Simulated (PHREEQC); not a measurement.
PHREEQC input (ion-association model, wateq4f.dat):

```
SOLUTION_SPECIES
  PO4-3 + 3H+ = H3PO4  # constants of phreeqc.dat
    -log_k 21.721
    -delta_h -10.1 kJ
SOLUTION 1
  temp 20
  units mmol/kgw
  pH 7 charge
  P 6.2
  Na 6.2
  N(-3) 1.4
  Cl 5.9
  K 5.9
END
```

Output (species under 1e-08 mol/kgw left out):

```
Initial solution 1.

-----------------------------Solution composition------------------------------

	Elements           Molality       Moles

	Cl                5.900e-03   5.900e-03
	K                 5.900e-03   5.900e-03
	N(-3)             1.400e-03   1.400e-03
	Na                6.200e-03   6.200e-03
	P                 6.200e-03   6.200e-03

----------------------------Description of solution----------------------------

                                       pH  =   6.523      Charge balance
                                       pe  =   4.000
                        Activity of water  =   1.000
                 Ionic strength (mol/kgw)  =   1.486e-02
                       Mass of water (kg)  =   1.000e+00
                 Total alkalinity (eq/kg)  =   1.400e-03
                       Temperature (°C)  =  20.00
                  Electrical balance (eq)  =   1.745e-13
 Percent error, 100*(Cat-|An|)/(Cat+|An|)  =   0.00
                               Iterations  =   7
                                  Total H  = 1.110290e+02
                                  Total O  = 5.553102e+01

----------------------------Distribution of species----------------------------

                                               Log       Log       Log    mole V
   Species          Molality    Activity  Molality  Activity     Gamma  cm³/mol

   H+              3.332e-07   3.001e-07    -6.477    -6.523    -0.045      0.00
   OH-             2.561e-08   2.261e-08    -7.592    -7.646    -0.054     (0)
   H2O             5.551e+01   9.996e-01     1.744    -0.000     0.000     18.05
Cl            5.900e-03
   Cl-             5.900e-03   5.212e-03    -2.229    -2.283    -0.054     (0)
K             5.900e-03
   K+              5.890e-03   5.203e-03    -2.230    -2.284    -0.054     (0)
   KHPO4-          9.793e-06   8.714e-06    -5.009    -5.060    -0.051     (0)
N(-3)         1.400e-03
   NH4+            1.398e-03   1.239e-03    -2.854    -2.907    -0.053     (0)
   NH3             1.642e-06   1.642e-06    -5.785    -5.785     0.000     (0)
Na            6.200e-03
   Na+             6.190e-03   5.491e-03    -2.208    -2.260    -0.052     (0)
   NaHPO4-         1.033e-05   9.195e-06    -4.986    -5.036    -0.051     (0)
P             6.200e-03
   H2PO4-          4.801e-03   4.272e-03    -2.319    -2.369    -0.051     (0)
   HPO4-2          1.379e-03   8.589e-04    -2.861    -3.066    -0.206     (0)
   NaHPO4-         1.033e-05   9.195e-06    -4.986    -5.036    -0.051     (0)
   KHPO4-          9.793e-06   8.714e-06    -5.009    -5.060    -0.051     (0)
   H3PO4           1.771e-07   1.777e-07    -6.752    -6.750     0.001     (0)

------------------------------Saturation indices-------------------------------

  Phase               SI** log IAP   log K(293 K,   1 atm)

  H2(g)           -21.05    -24.17   -3.13  H2
  H2O(g)           -1.64     -0.00    1.64  H2O
  Halite           -6.11     -4.54    1.57  NaCl
  NH3(g)           -7.66     -5.78    1.87  NH3
  O2(g)           -42.82    -45.67   -2.85  O2

**For a gas, SI = log10(fugacity). Fugacity = pressure * phi / 1 atm.
  For ideal gases, phi = 1.
```

This is a speciation only: nothing precipitates in the calculation. H3PO4, which wateq4f.dat lacks, is added to it with the constant of phreeqc.dat. Rows of some solids may be left out of the saturation table. The pe isn't typed and stays at its default of 4, so the indices of metals, sulfur and redox gases mean little.
